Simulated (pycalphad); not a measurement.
Source of the numbers: pycalphad with the COST 507 light-alloy database (1999); pressure 1 atm. The database dates from 1999; later assessments differ in places, in temperatures and in the compounds included. Diffusion is slow at the low end, where real alloys seldom reach equilibrium.

Molar enthalpy of Hf-0.01335B (wt.%) in equilibrium (SER reference):

```
T (°C)  H (kJ/mol)        phases
------  ----------  ------------
3127        145.08        liquid
2977        138.48        liquid
2827        131.89        liquid
2677        125.29        liquid
2527        118.69        liquid
2377        112.10        liquid
2302        108.80        liquid
2227         95.96  liquid + bcc
2077         72.85           bcc
2002         70.16           bcc
1927         67.54           bcc
1777         62.47           bcc
1627         50.88           hcp
1477         45.21           hcp
1327         39.72           hcp
1177         34.41           hcp
1027         29.23      hcp + BM
877          24.25      hcp + BM
727          19.47      hcp + BM
577          14.90      hcp + BM
427          10.52      hcp + BM
277           6.32      hcp + BM
```

Cooling from 2302 °C to 2077 °C, across the freezing range, releases 36.0 kJ/mol, or 202 J/g. The slope is 44 J/(mol K) in the liquid and 36 J/(mol K) just below the solidus, where it includes any heat of precipitation. Liquidus 2229 °C, solidus 2151 °C. Changes were sought between steps of 75 K, so a narrower field can be missed.

Database names, with the compositions (at.%) that they take in these runs: BM: Hf 50 B 50.
